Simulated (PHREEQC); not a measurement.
0.98 g of hydrous ferric oxide (600 m²/g; 0.2 weak and 0.005 strong sites per Fe, Dzombak-Morel constants, diffuse double layer) in 1 kg of water with 0.3 mol/kgw of an inert sodium salt and 6.8e-06 mol/kgw PbCl2, 7.8e-06 mol/kgw CdCl2 and 0.0021 mol/kgw SrCl2, at 25 °C; the pH is set by adding NaOH or the inert anion's acid. O2 is buffered at 0.21 atm. CO2 from the air is kept out. No solid was allowed to form.

Base run: PHREEQC, ion-association model, wateq4f.dat. Each further column changes one thing. The table gives Cd sorbed (%).

```csv
pH,base,no electrostatic term (-no_edl),background salt from 0.3 to 0.03 mol/kgw,oxide from 0.98 to 4.9 g/kgw,0.006 mol/kgw NiCl2 added
3,0.0,0.0,0.0,0.0,0.0
4.12,0.0,0.0,0.0,0.2,0.0
4.88,0.8,0.9,0.9,4.5,0.4
6,42.6,(withheld),41.7,81.2,1.7
7.12,95.9,91.5,(withheld),(withheld),(withheld)
7.88,98.9,(withheld),(withheld),99.8,9.7
9,99.9,99.9,99.9,100.0,10.1
```

Problem. Some entries are withheld; supply them.

Solution. 
- 6, no electrostatic term (-no_edl): 31.9
- 7.12, background salt from 0.3 to 0.03 mol/kgw: 96.6
- 7.12, oxide from 0.98 to 4.9 g/kgw: 99.4
- 7.12, 0.006 mol/kgw NiCl2 added: 7.6
- 7.88, no electrostatic term (-no_edl): 98.8
- 7.88, background salt from 0.3 to 0.03 mol/kgw: 99.0

The oxide is taken as insoluble; below pH 4 it would dissolve. In at least one series the solution becomes supersaturated in solids that the run did not let form, among them Ni(OH)2.
